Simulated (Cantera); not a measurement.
A perfectly stirred reactor is fed with C₂H₆ : O₂ : N₂ = 1 : 2.33 : 8.77 (molar parts), at 5930 Torr; it is adiabatic with a 500 K inlet, and is followed from long to short residence time, starting on the burning branch (τ in s: 0.024, 0.009, 0.0033, 0.0012, 0.00046, 0.00017, 6.2e-05, 2.3e-05, 8.5e-06, 3.1e-06).

Computed with Cantera and GRI-Mech 3.0 (53 species, 325 reactions).

Question: Predict: blow-out, bracketed by the residence times tried; x(C₂H₆) at τ = 24.0 ms; x(O₂) at τ = 24.0 ms; x(CO₂) at τ = 24.0 ms; x(OH) at τ = 24.0 ms; x(NO) at τ = 24.0 ms; x(C₂H₆) at τ = 0.170 ms; x(O₂) at τ = 0.170 ms; x(CO₂) at τ = 0.170 ms; x(OH) at τ = 0.170 ms; x(NO) at τ = 0.170 ms.

Answer: 
```
Property                                                                       Value
------------------------------------------------  ----------------------------------
blow-out, bracketed by the residence times tried  burning at 62.0 µs, out at 23.0 µs
x(C₂H₆) at τ = 24.0 ms                                                       1.36e-6
x(O₂) at τ = 24.0 ms                                                        0.000138
x(CO₂) at τ = 24.0 ms                                                         0.0450
x(OH) at τ = 24.0 ms                                                        0.000105
x(NO) at τ = 24.0 ms                                                         6.66e-5
x(C₂H₆) at τ = 0.170 ms                                                     0.000179
x(O₂) at τ = 0.170 ms                                                        0.00736
x(CO₂) at τ = 0.170 ms                                                        0.0428
x(OH) at τ = 0.170 ms                                                       0.000325
x(NO) at τ = 0.170 ms                                                        2.79e-5
```
